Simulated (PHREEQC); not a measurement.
0.84 mol of Pyrite (FeS2) reacts with 1 kg of water at 25 °C by the database's rate law, with log area 0.7 (m² per mol), exponents 0.67, 0.5 (O2) and -0.11 (H+). Oxygen alone is held at its pressure in air (log pO2 = -0.68). CO2 from the air is kept out. Only these solids could form: Goethite.

The numbers come from PHREEQC with the ion-association model, phreeqc.dat.

| time (s) | pH | dissolved Fe (mol/kgw) | dissolved S (mol/kgw) | Goethite (mol) |
|---|---|---|---|---|
| 70000 | 3.49 | 1.54e-10 | 0.000167 | 8.34e-5 |
| 111000 | 3.32 | 3.16e-10 | 0.000253 | 0.000126 |
| 176000 | 3.14 | 7.28e-10 | 0.000383 | 0.000192 |
| 279000 | 2.97 | 1.92e-9 | 0.000581 | 0.000290 |
| 442000 | 2.80 | 5.86e-9 | 0.000880 | 0.000440 |
| 700000 | 2.64 | 2.01e-8 | 0.00133 | 0.000666 |
| 1110000 | 2.47 | 7.41e-8 | 0.00202 | 0.00101 |
| 1760000 | 2.31 | 2.81e-7 | 0.00307 | 0.00153 |
| 2790000 | 2.15 | 1.07e-6 | 0.00466 | 0.00233 |
| 4420000 | 1.99 | 4.01e-6 | 0.00707 | 0.00353 |
| 7000000 | 1.84 | 1.47e-5 | 0.0107 | 0.00535 |
| 1.11e7 | 1.69 | 5.31e-5 | 0.0163 | 0.00809 |
| 1.76e7 | 1.54 | 0.000188 | 0.0248 | 0.0122 |
| 2.79e7 | 1.39 | 0.000646 | 0.0376 | 0.0181 |
| 4.42e7 | 1.25 | 0.00211 | 0.0569 | 0.0263 |
| 7.00e7 | 1.13 | 0.00627 | 0.0861 | 0.0367 |

Goethite from the start (pH 3.49).
